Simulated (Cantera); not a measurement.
Predominance diagram of Cu at 1675 K against the partial pressures of O₂ and H₂O (log10, bar). Standard-state values (1 bar) from the NASA 1993 polynomials, evaluated with Cantera. Candidates: Cu(l), Cu₂O(l). Only these pure phases compete in this equilibrium. 

Which phase is stable at these pairs, and which metal-bearing vapour leads over it? (-7, -8.8); (-4, -10.9); (1, -8.8); (-14, -3.3); (-2, -6.6); (-3, -5.5); (-5, -7.7)


```json
[
 {"log p(O₂)": "-7", "log p(H₂O)": "-8.8", "phase": "Cu(l)", "chief vapour": "Cu", "log p (bar)": "-3.9"},
 {"log p(O₂)": "-4", "log p(H₂O)": "-10.9", "phase": "Cu(l)", "chief vapour": "Cu", "log p (bar)": "-3.9"},
 {"log p(O₂)": "1", "log p(H₂O)": "-8.8", "phase": "Cu₂O(l)", "chief vapour": "Cu", "log p (bar)": "-5.0"},
 {"log p(O₂)": "-14", "log p(H₂O)": "-3.3", "phase": "Cu(l)", "chief vapour": "Cu", "log p (bar)": "-3.9"},
 {"log p(O₂)": "-2", "log p(H₂O)": "-6.6", "phase": "Cu₂O(l)", "chief vapour": "Cu", "log p (bar)": "-4.2"},
 {"log p(O₂)": "-3", "log p(H₂O)": "-5.5", "phase": "Cu₂O(l)", "chief vapour": "Cu", "log p (bar)": "-4.0"},
 {"log p(O₂)": "-5", "log p(H₂O)": "-7.7", "phase": "Cu(l)", "chief vapour": "Cu", "log p (bar)": "-3.9"}
]
```
